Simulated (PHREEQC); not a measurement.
PHREEQC input (ion-association model, phreeqc.dat):

```
SOLUTION 1
  temp 25
  units mol/kgw
  pH 7 charge
  F 0.3264
  N(-3) 0.0012
  Si 0.024
END
```

Output (species under 1e-12 mol/kgw left out):

```
Initial solution 1.

-----------------------------Solution composition------------------------------

	Elements           Molality       Moles

	F                 3.264e-01   3.264e-01
	N(-3)             1.200e-03   1.200e-03
	Si                2.400e-02   2.400e-02

----------------------------Description of solution----------------------------

                                       pH  =   1.357      Charge balance
                                       pe  =   4.000
    Specific Conductance (µS/cm,  25°C)  = 15816
                        Density (g/cm³)  =   1.00086
                               Volume (L)  =   1.00626
                        Activity of water  =   0.996
                 Ionic strength (mol/kgw)  =   7.776e-02
                       Mass of water (kg)  =   1.000e+00
                 Total alkalinity (eq/kg)  =  -3.252e-01
                       Temperature (°C)  =  25.00
                  Electrical balance (eq)  =  -1.403e-12
 Percent error, 100*(Cat-|An|)/(Cat+|An|)  =  -0.00
                               Iterations  =  11
                                  Total H  = 1.112464e+02
                                  Total O  = 5.550622e+01

----------------------------Distribution of species----------------------------

                                               Log       Log       Log    mole V
   Species          Molality    Activity  Molality  Activity     Gamma  cm³/mol

   H+              5.256e-02   4.392e-02    -1.279    -1.357    -0.078      0.00
   H2O             5.551e+01   9.956e-01     1.744    -0.002     0.000     18.07
F             3.264e-01
   HF              1.743e-01   1.775e-01    -0.759    -0.751     0.008     12.50
   SiF6-2          2.400e-02   9.773e-03    -1.620    -2.010    -0.390     43.50
   F-              3.453e-03   2.694e-03    -2.462    -2.570    -0.108     -1.08
   HF2-            2.306e-03   1.835e-03    -2.637    -2.736    -0.099     22.29
N(-3)         1.200e-03
   NH4+            1.200e-03   9.193e-04    -2.921    -3.037    -0.116     18.15
   NH3             1.172e-11   1.193e-11   -10.931   -10.923     0.008     24.42
Si            2.400e-02
   SiF6-2          2.400e-02   9.773e-03    -1.620    -2.010    -0.390     43.50
   H4SiO4          4.376e-12   4.456e-12   -11.359   -11.351     0.008     52.08

------------------------------Saturation indices-------------------------------

  Phase               SI** log IAP   log K(298 K,   1 atm)

  Chalcedony       -7.80    -11.35   -3.55  SiO2
  H2(g)           -10.76    -13.86   -3.10  H2
  H2O(g)           -1.50     -0.00    1.50  H2O
  NH3(g)          -12.72    -10.92    1.80  NH3
  O2(g)           -61.76    -64.65   -2.89  O2
  Quartz           -7.37    -11.35   -3.98  SiO2
  SiO2(a)          -8.64    -11.35   -2.71  SiO2

**For a gas, SI = log10(fugacity). Fugacity = pressure * phi / 1 atm.
  For ideal gases, phi = 1.
```

No solid was allowed to form. SiF6-2 is the database's only silicon fluoride. Rows of some solids may be left out of the saturation table. The pe isn't typed and stays at its default of 4, so the indices of metals, sulfur and redox gases mean little. The printed conductance leaves out ions that have no diffusion coefficient in the database.
